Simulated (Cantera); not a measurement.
# Reactions in the system Al-H-O

Cantera with NASA thermochemical tables; ideal gases at 1 bar, condensed phases pure. Values are per mole of reaction as written; species without (g) are pure solids or liquids, kept so even where they would boil at 1 bar.

2 Al₂O(g) + 2 H(g) → H₂O₂(g) + 4 Al

```
T (K)  ΔH° (kJ)  ΔS° (J/K)  ΔG° (kJ)  log10 K  condensed phases
-----  --------  ---------  --------  -------  ----------------
300      -281.9     -386.4    -166.0    28.91             Al(s)
1125     -227.5     -327.8     141.3    -6.56             Al(l)
1175     -226.1     -326.6     157.7    -7.01             Al(l)
1225     -224.6     -325.4     174.0    -7.42             Al(l)
1275     -223.2     -324.2     190.2    -7.79             Al(l)
1325     -221.7     -323.1     206.4    -8.14             Al(l)
1375     -220.2     -321.9     222.5    -8.45             Al(l)
1425     -218.6     -320.8     238.6    -8.74             Al(l)
1475     -217.1     -319.8     254.6    -9.02             Al(l)
```
